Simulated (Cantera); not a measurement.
A Cantera script and its output.

```python
import numpy as np
import cantera as ct

gas = ct.Solution("gri30.yaml")
gas.TPX = 1000, 260000, {'C2H4': 0.0038, 'O2': 0.01, 'N2': 1}
reactor = ct.IdealGasConstPressureReactor(gas, energy="off", clone=False)
net = ct.ReactorNet([reactor])
net.rtol, net.atol = 1e-08, 1e-18
show = ['C2H4', 'O2', 'CH2CO', 'CH3', 'O', 'NO2']
times = np.geomspace(9e-05, 8, 12)

steps = ct.SolutionArray(gas, extra=["t"])
rows = []
print(f"{'t/s':>10s}{'T/K':>9s}{'P/Pa':>11s}" + "".join(f"{s:>11s}" for s in show))
for t in times:
    while net.time < t:
        t_next = net.step()
        steps.append(gas.state, t=t_next)
    rows.append([np.interp(t, steps.t, y) for y in (steps.T, steps.P, *steps(*show).X.T)])
    print(f"{t:10.3e}{rows[-1][0]:9.1f}{rows[-1][1]:11.4g}" + "".join(f"{x:11.3e}" for x in rows[-1][2:]))
rate = np.gradient(steps.T, steps.t)
print("integrator steps:", len(steps.t))
if steps.T.max() > steps.T[0] + 200:
    print(f"time of steepest temperature rise: {steps.t[rate.argmax()]:.4e} s")
gas.TPX = 1000, 260000, {'C2H4': 0.0038, 'O2': 0.01, 'N2': 1}
gas.equilibrate("TP")
print(f"equilibrium (TP): T = {gas.T:.1f} K  " + "  ".join(f"{s} {gas[s].X[0]:.3e}" for s in show))
```

Output:

```
       t/s      T/K       P/Pa       C2H4         O2      CH2CO        CH3          O        NO2
 9.000e-05   1000.0    2.6e+05  3.748e-03  9.864e-03  2.234e-16  1.436e-16  4.571e-18  7.248e-38
 2.536e-04   1000.0    2.6e+05  3.748e-03  9.864e-03  7.193e-16  4.401e-16  4.755e-18  7.248e-37
 7.146e-04   1000.0    2.6e+05  3.748e-03  9.864e-03  2.190e-15  1.247e-15  5.082e-18  6.494e-36
 2.013e-03   1000.0    2.6e+05  3.748e-03  9.864e-03  6.865e-15  3.287e-15  5.930e-18  5.962e-35
 5.673e-03   1000.0    2.6e+05  3.748e-03  9.864e-03  2.346e-14  7.646e-15  7.829e-18  5.959e-34
 1.599e-02   1000.0    2.6e+05  3.748e-03  9.864e-03  8.855e-14  1.425e-14  1.122e-17  8.125e-33
 4.504e-02   1000.0    2.6e+05  3.748e-03  9.864e-03  3.650e-13  2.512e-14  1.884e-17  1.814e-31
 1.269e-01   1000.0    2.6e+05  3.748e-03  9.864e-03  2.202e-12  8.319e-14  6.192e-17  1.019e-29
 3.576e-01   1000.0    2.6e+05  3.748e-03  9.864e-03  5.789e-11  1.721e-12  1.278e-15  8.912e-27
 1.008e+00   1000.0    2.6e+05  1.134e-04  2.350e-03  1.911e-05  3.295e-07  4.216e-08  1.089e-11
 2.839e+00   1000.0    2.6e+05  3.834e-10  4.900e-04  5.616e-10  2.298e-09  3.846e-08  3.562e-11
 8.000e+00   1000.0    2.6e+05  7.804e-12  5.644e-06  1.210e-11  1.804e-10  5.205e-10  1.103e-12
integrator steps: 2232
equilibrium (TP): T = 1000.0 K  C2H4 3.873e-19  O2 4.152e-20  CH2CO 6.948e-18  CH3 1.205e-16  O 2.000e-20  NO2 6.013e-25
```

Model: GRI-Mech 3.0 (53 species, 325 reactions), integrated in Cantera. GRI-Mech 3.0 was tuned for natural gas; its chemistry of ethylene as a main component is partial and can be far from experiment.
